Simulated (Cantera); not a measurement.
## Titanium nitride, carbide and oxide coatings: Ti(NMe2)4 + H2 + N2

Input: 1 mol Ti(NMe2)4, 1.4 mol H2, 7.4 mol N2, equilibrated at 2.18 Torr.

These are equilibrium values from Cantera (NASA tables, ideal gas, pure condensed phases), not measurements of a reactor. Candidate condensed phases: C, C6H6, C7H8, C8H18, Ti, TiC, TiN; 93 gas species. The feed counts by its element totals alone. TiN, TiC: taken at fixed stoichiometry. Condensed phases not in the tables: solid solutions among these carbides, nitrides and lower oxides. Rates play no part.

```tsv
T (K)	x H2	x N2	x H	x HCN	x C2H2 (acetylene)	x HNC	x CH4	x CN	n C(graphite)	n TiN(s)	n TiC(s)
1023	0.601	0.399	5.96e-8	3.64e-6	1.26e-9	6.34e-9	7.85e-5	<1e-12	8.00	1.00	0
1123	0.601	0.399	6.13e-7	1.47e-5	1.32e-8	4.82e-8	3.07e-5	<1e-12	8.00	1.00	0
1223	0.601	0.399	4.33e-6	4.69e-5	9.41e-8	2.62e-7	1.39e-5	<1e-12	8.00	1.00	0
1323	0.601	0.399	2.28e-5	0.000125	4.96e-7	1.10e-6	7.12e-6	9.78e-12	8.00	1.00	0
1423	0.587	0.412	9.45e-5	0.000293	2.02e-6	3.80e-6	3.81e-6	1.63e-10	6.99	0	1.00
1523	0.587	0.412	0.000329	0.000610	6.94e-6	1.11e-5	2.30e-6	1.84e-9	6.99	0	1.00
1623	0.586	0.411	0.000983	0.00116	2.04e-5	2.82e-5	1.48e-6	1.54e-8	6.97	0	1.00
1723	0.585	0.411	0.00259	0.00203	5.29e-5	6.44e-5	9.97e-7	1.00e-7	6.95	0	1.00
1823	0.581	0.409	0.00613	0.00334	0.000123	0.000134	6.98e-7	5.30e-7	6.91	0	1.00
1923	0.574	0.407	0.0133	0.00520	0.000259	0.000255	5.02e-7	2.35e-6	6.86	0	1.000
```
x: gas mole fraction; n: condensed amount in mol.

From 1023 K to 1323 K the condensed part is C(graphite) + TiN(s). From 1423 K to 1923 K the condensed part is C(graphite) + TiC(s).
